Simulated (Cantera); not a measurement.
Charge: 1 mol CHF₃, 0.017 mol F₂, 0.08 mol H₂, equilibrated at 1498 K and 0.133 bar.

Equilibrium computed with Cantera from the NASA thermochemical tables; the gas is ideal and each condensed phase is pure. Candidate condensed phases: C, C₆H₆, C₇H₈, C₈H₁₈; 95 gas species. Gases not in the tables: C₂F₆ and larger saturated fluorocarbons. Rates play no part.

Base state: HF 0.712, CF₄ 0.288, CF₂ 6.09e-5, CF₃ 1.99e-5 (mole fractions); condensed: C(graphite).

Problem. What changes in the equilibrium state with this change: H₂ from 0.08 to 3.1 mol?

Solution. 
```
species            before    after
----------------  -------  -------
HF                  0.712    0.593
H₂                2.06e-8    0.407
CH₄                 <1e-9  5.73e-5
CF₄                 0.288    <1e-9
CF₂               6.09e-5    <1e-9
CF₃               1.99e-5    <1e-9
H                 6.75e-9  3.00e-5
C(graphite), mol    0.531    1.000
```
